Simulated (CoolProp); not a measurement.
A simple Rankine cycle with CF3OCH3 (HFE-143m): condensing at 310.15 K, boiler at 3.01 MPa, turbine inlet 383.2 K, turbine efficiency 0.9, pump efficiency 0.7, no recuperator. Each further row changes one setting.

Values from CoolProp's reference Helmholtz-energy equation of state, Akasaka 2012.

```csv
case,thermal efficiency (%),net work (kJ/kg),heat in (kJ/kg),turbine exit temperature (K),volume ratio over the turbine
as stated,10.9,22.9,210,327.6,4.35
turbine inlet 403.2 K,(withheld),26.9,241,351.7,4.05
condensing temperature 302.15 K,(withheld),(withheld),222,320.3,5.44
boiler pressure 2.11 MPa,8.7,(withheld),(withheld),347.3,2.74
turbine efficiency 0.8,9.5,20.0,210,(withheld),4.41
```

What belongs in the gaps?


- turbine inlet 403.2 K, thermal efficiency (%): 11.2
- condensing temperature 302.15 K, thermal efficiency (%): 12.3
- condensing temperature 302.15 K, net work (kJ/kg): 27.3
- boiler pressure 2.11 MPa, net work (kJ/kg): 19.9
- boiler pressure 2.11 MPa, heat in (kJ/kg): 229
- turbine efficiency 0.8, turbine exit temperature (K): 330.2
